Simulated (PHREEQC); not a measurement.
Predominance of As at 25 °C: total As 7e-08 mol/kgw, in an inert sodium salt; pH is set by adding NaOH or an inert acid, and the ionic strength runs from 0.10 to 0.24 mol/kgw over the map. No CO2 enters from the air. The second axis is pe, inside the stability field of water, with full redox equilibrium. The run lets Arsenolite, As_native precipitate or redissolve, and no other solid.  Each point names the form that holds most of the As.

Equilibrium calculation in PHREEQC: ion-association model, wateq4f.dat.

Problem. At pe = 9.5, how does the predominant form change with pH (grid from 1 to 10, step 1)?

Solution. H3AsO4 (aq) at pH 1 to 2; H2AsO4- at pH 3 to 6; HAsO4-2 at pH 7 to 10.

Problem. At pe = -8.5, how does the predominant form change with pH (grid from 9 to 13, step 1)?

Solution. As_native (solid) at pH 9; H2AsO3- at pH 10 to 11; AsO4-3 at pH 12 to 13.

Phases and species missing from the database can't appear, and slow reactions may keep a real system off this map.
